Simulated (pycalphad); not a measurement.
Computed with pycalphad from the COST 507 light-alloy database (1999), at 1 atm. The database dates from 1999; later assessments differ in places, in temperatures and in the compounds included. Amounts are mole fractions of atoms.

Task: Give the equilibrium state of Si-46.42Mn (at.%) at 1500 K.

Result: MNSI, fraction 0.553, with 50.0 Mn at.%; LIQUID, fraction 0.447, with 42.0 Mn at.%.

Task: Give the equilibrium state of Si-46.42Mn (at.%) at 950 K.

Result: MNSI, fraction 0.731, with 50.0 Mn at.%; MN11SI19, fraction 0.269, with 36.7 Mn at.%.

Database names, with the compositions (at.%) that they take in these runs: MNSI: Si 50 Mn 50; MN11SI19: Si 63 Mn 37.
